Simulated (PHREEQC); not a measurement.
A solution holds 3 mmol/kgw HCl, 12 mmol/kgw Al2(SO4)3 and 4.7 mmol/kgw Fe2(SO4)3, at 25 °C. Closed to the air; pH follows from the charge balance.

Equilibrium calculation in PHREEQC: acid-base model without metal-ligand complexes, phreeqc.dat.

Task: Give the saturation index SI = log(IAP/K) of Hematite (Fe2O3), Gibbsite (Al(OH)3), Goethite (FeOOH), Al(OH)3(a) (Al(OH)3), Fe(OH)3(a) (Fe(OH)3), before anything precipitates. Which could form?

Result: Hematite +11.90; Gibbsite -3.26; Goethite +4.95; Al(OH)3(a) -5.95; Fe(OH)3(a) -0.95. Supersaturated: Hematite, Goethite. (pH 2.46.)
